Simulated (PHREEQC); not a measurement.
A made-up water analysis in mg/L, 25 °C, pH 3.79, pe 10.6:

| constituent | mg/L |
|---|---|
| Na | 13.2 |
| K | 1.34 |
| Ca | 72.2 |
| Mg | 31.6 |
| Cl | 60.5 |
| S(6) as SO4 | 257 |
| Pb | 8.08 |
| Ba | 0.876 |
| F | 3.24 |
| Zn | 4.51 |
| Li | 0.0331 |

Cl is adjusted to close the charge balance.
Valence states are taken as typed.

Computed with PHREEQC (ion-association model, wateq4f.dat).

No solid was allowed to form.

Question: Order these Mg species by the share of Mg that they hold, largest first: Mg+2, MgF+, MgSO4.

Answer: Mg+2 (82 %), MgSO4 (18 %), MgF+ (0.48 %)

The pH is 3.79 and the ionic strength 0.0109 mol/kgw. Saturation is exceeded, for instance for Barite, Anglesite; the values hold only as long as no solid forms.
